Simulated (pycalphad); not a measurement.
An equivalent pycalphad script:

```python
from pycalphad import Database, equilibrium, calculate, variables as v
import numpy as np
db = Database('COST507.tdb')
comps = ['SI', 'MN', 'VA']
phases = ['BCC_A2', 'CBCC_A12', 'CUB_A13', 'DIAMOND_A4', 'FCC_A1', 'LIQUID', 'MN11SI19', 'MN3SI', 'MN5SI3', 'MN6SI', 'MN9SI2', 'MNSI']
eq = equilibrium(db, comps, phases, {v.X('MN'): 0.29, v.T: np.arange(2350, 499, -75), v.P: 101325, v.N: 1}, output=['HM', 'SM'])
```

Source of the numbers: pycalphad with the COST 507 light-alloy database (1999); pressure 1 atm. No gas phase is included, though pure Mn would boil below 2350 K. The database dates from 1999; later assessments differ in places, in temperatures and in the compounds included. Amounts are mole fractions of atoms. Kinetics are ignored, which matters at the lower temperatures.

Results at three of the temperatures:

```
T = 2350.00 K, P = 101325 Pa, N = 1 mol of atoms
G = -170626 J/mol, H = 79537 J/mol, S = 106.45 J/(mol K)  (SER reference)
chemical potentials (J/mol): Si -141036, Mn -243069
phase             fraction      x(Si)      x(Mn)
LIQUID              1.0000     0.7100     0.2900
```

```
T = 1675.00 K, P = 101325 Pa, N = 1 mol of atoms
G = -102354 J/mol, H = 57107 J/mol, S = 95.20 J/(mol K)  (SER reference)
chemical potentials (J/mol): Si -74106, Mn -171512
phase             fraction      x(Si)      x(Mn)
LIQUID              1.0000     0.7100     0.2900
```

```
T = 1000.00 K, P = 101325 Pa, N = 1 mol of atoms
G = -53982 J/mol, H = 259 J/mol, S = 54.24 J/(mol K)  (SER reference)
chemical potentials (J/mol): Si -30382, Mn -111763
phase             fraction      x(Si)      x(Mn)
MN11SI19            0.7909     0.6333     0.3667
DIAMOND_A4          0.2091     1.0000       none
```

Changes of the phase set, refined by bisection:

| T (K) | phases above | phases below |
|---|---|---|
| 1472.7 | LIQUID | DIAMOND_A4 + LIQUID |
| 1417.2 | DIAMOND_A4 + LIQUID | DIAMOND_A4 + MN11SI19 |

Database names, with the compositions (at.%) that they take in these runs: MN11SI19: Si 63 Mn 37. DIAMOND_A4 is diamond (Si). An entry "none" or "no" means that the model of the phase leaves that element out.
